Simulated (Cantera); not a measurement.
Standard-state values (1 bar) from the NASA 1993 polynomials, evaluated with Cantera. Values are per mole of reaction as written; species without (g) are pure solids or liquids, kept so even where they would boil at 1 bar.

Question: Between 300 and 675 K, where is each reaction favourable under standard conditions?
- 3 HgO + N2O(g) → 3 Hg + 2 NO2(g)

Answer: 
- 3 HgO + N2O(g) → 3 Hg + 2 NO2(g): ΔG° is 176 kJ at 300 K and 76 kJ at 675 K; it stays positive (K < 1). ΔH° is 248 kJ and ΔS° 255 J/K at 675 K.
